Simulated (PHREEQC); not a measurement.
Predominance of As at 25 °C: total As 0.001 mol/kgw, in an inert sodium salt; pH is set by adding NaOH or an inert acid, and the ionic strength runs from 0.013 to 0.15 mol/kgw over the map. No CO2 enters from the air. The second axis is pe, inside the stability field of water, with full redox equilibrium. The run lets Arsenolite, As_native precipitate or redissolve, and no other solid.  Each point names the form that holds most of the As.

Computed with PHREEQC (ion-association model, wateq4f.dat).

**Question.** Which form predominates at each of these points? (1) pH 1, pe 0.5 (Eh 0.03 V); (2) pH 4, pe -2.5 (Eh -0.15 V); (3) pH 5, pe 0.5 (Eh 0.03 V); (4) pH 13, pe 0.5 (Eh 0.03 V); (5) pH 4, pe 9.5 (Eh 0.56 V); (6) pH 1, pe 15.5 (Eh 0.92 V).

**Answer.** (1) As_native (solid); (2) As_native (solid); (3) H3AsO3 (aq); (4) AsO4-3; (5) H2AsO4-; (6) H3AsO4 (aq).

Phases and species missing from the database can't appear, and slow reactions may keep a real system off this map.
